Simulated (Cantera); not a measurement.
An adiabatic, constant-volume homogeneous reactor starts with C2H4 : O2 : N2 = 1 : 2.14 : 8.06 (molar parts), equivalence ratio 1.4, at 1300 K and 1.00 bar. Integrator tolerance rtol = 1e-08.

Model: GRI-Mech 3.0 (53 species, 325 reactions), integrated in Cantera. GRI-Mech 3.0 was tuned for natural gas; its chemistry of ethylene as a main component is partial and can be far from experiment. Above 3000 K some thermodynamic fits are extrapolated.

**Question.** What does this change do: pressure from 1.00 bar to 10.0 bar?

**Answer.** 
```
quantity                                                            before                                    after
---------------------------------  ---------------------------------------  ---------------------------------------
time of steepest temperature rise                                 0.103 ms                                  93.8 µs
temperature at 3.00 s                                               3017 K                                   3227 K
equilibrium temperature                                             3017 K                                   3227 K
x(C2H4) at 3.00 s                    <1e-12 (gas-phase equilibrium <1e-12)    <1e-12 (gas-phase equilibrium <1e-12)
x(O2) at 3.00 s                    0.00554 (gas-phase equilibrium 0.00554)  0.00278 (gas-phase equilibrium 0.00278)
x(CO) at 3.00 s                        0.120 (gas-phase equilibrium 0.120)      0.117 (gas-phase equilibrium 0.117)
x(H2O2) at 3.00 s                  2.14e-7 (gas-phase equilibrium 2.14e-7)  7.38e-7 (gas-phase equilibrium 7.38e-7)
x(CH2O) at 3.00 s                  5.05e-9 (gas-phase equilibrium 5.05e-9)  4.93e-8 (gas-phase equilibrium 4.93e-8)
```

**Question.** What does this change do: N2 8.06 to 11 parts?

**Answer.** 
| quantity | before | after |
|---|---|---|
| time of steepest temperature rise | 0.103 ms | 0.118 ms |
| temperature at 3.00 s | 3017 K | 2871 K |
| equilibrium temperature | 3017 K | 2871 K |
| x(C2H4) at 3.00 s | <1e-12 (gas-phase equilibrium <1e-12) | <1e-12 (gas-phase equilibrium <1e-12) |
| x(O2) at 3.00 s | 0.00554 (gas-phase equilibrium 0.00554) | 0.00283 (gas-phase equilibrium 0.00283) |
| x(CO) at 3.00 s | 0.120 (gas-phase equilibrium 0.120) | 0.0933 (gas-phase equilibrium 0.0933) |
| x(H2O2) at 3.00 s | 2.14e-7 (gas-phase equilibrium 2.14e-7) | 1.03e-7 (gas-phase equilibrium 1.03e-7) |
| x(CH2O) at 3.00 s | 5.05e-9 (gas-phase equilibrium 5.05e-9) | 2.78e-9 (gas-phase equilibrium 2.78e-9) |
